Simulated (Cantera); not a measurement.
# Fe₂O₃ + SO₂ + O₂ (roasting and sulfation)

A closed system holds: 1 mol Fe₂O₃, 0.1 mol SO₂, 5.9 mol O₂.

These are equilibrium values from Cantera (NASA tables, ideal gas, pure condensed phases), not measurements of a reactor. Candidate condensed phases: Fe, FeO, FeS, FeSO₄, FeS₂, Fe₂O₃, Fe₂(SO₄)₃, Fe₃O₄, S; 12 gas species. Equilibrium is a limit: real reactors are often held back by kinetics, nucleation or transport.

Stable condensed phases:

```
T in °C \ P in Pa
            1000    2600    6700   17000   45000  120000  300000  770000 2000000
   1325        A       A       B       B       B       B       B       B       B
   1300        A       A       B       B       B       B       B       B       B
   1275        A       B       B       B       B       B       B       B       B
   1250        B       B       B       B       B       B       B       B       B
   1225        B       B       B       B       B       B       B       B       B
   1200        B       B       B       B       B       B       B       B       B
   1175        B       B       B       B       B       B       B       B       B
   1150        B       B       B       B       B       B       B       B       B
   1125        B       B       B       B       B       B       B       B       B
   1100        B       B       B       B       B       B       B       B       B
```

A: Fe₃O₄; B: Fe₂O₃.
